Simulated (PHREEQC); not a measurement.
PHREEQC input (ion-association model, wateq4f.dat):

```
SOLUTION 1
  temp 80
  units mmol/kgw
  pH 7 charge
  B 2.6
  F 10.4
  Cu(2) 1.3
  Cl 7.5
  Na 7.5
END
```

Output:

```
Initial solution 1.

-----------------------------Solution composition------------------------------

	Elements           Molality       Moles

	B                 2.600e-03   2.600e-03
	Cl                7.500e-03   7.500e-03
	Cu(2)             1.300e-03   1.300e-03
	F                 1.040e-02   1.040e-02
	Na                7.500e-03   7.500e-03

----------------------------Description of solution----------------------------

                                       pH  =   3.242      Charge balance
                                       pe  =   4.000
                        Activity of water  =   1.000
                 Ionic strength (mol/kgw)  =   1.167e-02
                       Mass of water (kg)  =   1.000e+00
                 Total alkalinity (eq/kg)  =  -7.800e-03
                       Temperature (°C)  =  80.00
                  Electrical balance (eq)  =   4.000e-16
 Percent error, 100*(Cat-|An|)/(Cat+|An|)  =   0.00
                               Iterations  =   8
                                  Total H  = 1.110236e+02
                                  Total O  = 5.551179e+01

----------------------------Distribution of species----------------------------

                                               Log       Log       Log    mole V
   Species          Molality    Activity  Molality  Activity     Gamma  cm³/mol

   H+              6.376e-04   5.730e-04    -3.195    -3.242    -0.046      0.00
   OH-             4.834e-10   4.262e-10    -9.316    -9.370    -0.055     (0)
   H2O             5.551e+01   9.995e-01     1.744    -0.000     0.000     18.54
B             2.600e-03
   H3BO3           1.639e-03   1.644e-03    -2.785    -2.784     0.001     (0)
   BF4-            5.656e-04   4.965e-04    -3.248    -3.304    -0.057     (0)
   BF2(OH)2-       2.590e-04   2.274e-04    -3.587    -3.643    -0.057     (0)
   BF3OH-          1.339e-04   1.175e-04    -3.873    -3.930    -0.057     (0)
   BF(OH)3-        2.331e-06   2.046e-06    -5.632    -5.689    -0.057     (0)
   H2BO3-          4.388e-09   3.852e-09    -8.358    -8.414    -0.057     (0)
Cl            7.500e-03
   Cl-             7.363e-03   6.494e-03    -2.133    -2.187    -0.055     (0)
   CuCl+           1.352e-04   1.195e-04    -3.869    -3.923    -0.054     (0)
   CuCl2           6.866e-07   6.884e-07    -6.163    -6.162     0.001     (0)
   CuCl3-          4.088e-11   3.612e-11   -10.388   -10.442    -0.054     (0)
   CuCl4-2         5.570e-15   3.445e-15   -14.254   -14.463    -0.209     (0)
Cu(2)         1.300e-03
   Cu+2            1.121e-03   7.036e-04    -2.950    -3.153    -0.202     (0)
   CuCl+           1.352e-04   1.195e-04    -3.869    -3.923    -0.054     (0)
   CuF+            4.265e-05   3.769e-05    -4.370    -4.424    -0.054     (0)
   CuCl2           6.866e-07   6.884e-07    -6.163    -6.162     0.001     (0)
   CuOH+           1.389e-08   1.227e-08    -7.857    -7.911    -0.054     (0)
   Cu2(OH)2+2      1.086e-08   6.625e-09    -7.964    -8.179    -0.215     (0)
   Cu(OH)2         4.461e-11   4.473e-11   -10.351   -10.349     0.001     (0)
   CuCl3-          4.088e-11   3.612e-11   -10.388   -10.442    -0.054     (0)
   CuCl4-2         5.570e-15   3.445e-15   -14.254   -14.463    -0.209     (0)
   Cu(OH)3-        5.321e-21   4.702e-21   -20.274   -20.328    -0.054     (0)
   Cu(OH)4-2       2.684e-30   1.637e-30   -29.571   -29.786    -0.215     (0)
F             1.040e-02
   HF              4.879e-03   4.892e-03    -2.312    -2.311     0.001     (0)
   F-              2.181e-03   1.923e-03    -2.661    -2.716    -0.055     (0)
   BF4-            5.656e-04   4.965e-04    -3.248    -3.304    -0.057     (0)
   BF2(OH)2-       2.590e-04   2.274e-04    -3.587    -3.643    -0.057     (0)
   BF3OH-          1.339e-04   1.175e-04    -3.873    -3.930    -0.057     (0)
   HF2-            4.573e-05   4.032e-05    -4.340    -4.395    -0.055     (0)
   CuF+            4.265e-05   3.769e-05    -4.370    -4.424    -0.054     (0)
   NaF             7.319e-06   7.339e-06    -5.136    -5.134     0.001     (0)
   H2F2            7.097e-06   7.116e-06    -5.149    -5.148     0.001     (0)
   BF(OH)3-        2.331e-06   2.046e-06    -5.632    -5.689    -0.057     (0)
H(0)          2.920e-18
   H2              1.460e-18   1.464e-18   -17.836   -17.835     0.001     (0)
Na            7.500e-03
   Na+             7.493e-03   6.632e-03    -2.125    -2.178    -0.053     (0)
   NaF             7.319e-06   7.339e-06    -5.136    -5.134     0.001     (0)
O(0)          0.000e+00
   O2              0.000e+00   0.000e+00   -41.727   -41.726     0.001     (0)

------------------------------Saturation indices-------------------------------

  Phase               SI** log IAP   log K(353 K,   1 atm)

  Atacamite        -3.97      1.23    5.21  Cu2(OH)3Cl
  Cu(OH)2          -3.57      3.33    6.90  Cu(OH)2
  CuF2             -6.44     -8.58   -2.14  CuF2
  CuF2:2H2O        -3.62     -8.59   -4.97  CuF2:2H2O
  H2(g)           -14.48    -17.83   -3.35  H2
  H2O(g)           -0.31     -0.00    0.31  H2O
  Halite           -6.05     -4.37    1.69  NaCl
  Melanothallite   -9.85     -7.53    2.32  CuCl2
  O2(g)           -38.62    -41.73   -3.11  O2
  Tenorite         -2.55      3.33    5.88  CuO

**For a gas, SI = log10(fugacity). Fugacity = pressure * phi / 1 atm.
  For ideal gases, phi = 1.
```

This is a speciation only: nothing precipitates in the calculation. Species that the database lacks are ignored. At this temperature some constants are extrapolated from 25 °C, and those without enthalpy data are left unchanged. Real BF4- forms and hydrolyses slowly; the run takes it at equilibrium. Rows of some solids may be left out of the saturation table. The pe isn't typed and stays at its default of 4, so the indices of metals, sulfur and redox gases mean little. Solids whose constants lack an enthalpy keep their 25 °C log K in the table.
